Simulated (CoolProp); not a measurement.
A single-stage vapour-compression cycle with the fluid: evaporating at 209.15 K (dew point), condensing at 256.15 K (bubble point), superheat 8 K, subcooling 5 K, compressor efficiency 0.7, no pressure losses. The same conditions are run with several fluids, on thermodynamics alone (safety and materials aside).

Model: reference Helmholtz-energy equation of state of each fluid (ammonia: Gao 2020; R22: Kamei 1995; CHF3 (R23): Penoncello 2003; CH2F2 (R32): Tillner-Roth 1997; carbonyl sulfide: Lemmon 2006; ethylene: Smukala 2000), in CoolProp.

```tsv
fluid	cooling COP	pressure ratio	discharge temperature (K)	refrigerating effect (kJ/kg)	volumetric capacity (kJ/m³)
ammonia	2.42	13.0	461.9	1280	204
R22	2.62	9.26	345.0	206	297
CHF3 (R23)	2.43	5.90	327.7	172	1860
CH2F2 (R32)	2.52	8.77	378.7	334	509
carbonyl sulfide	2.59	7.44	373.9	273	469
ethylene	2.26	4.19	324.3	307	3480
```
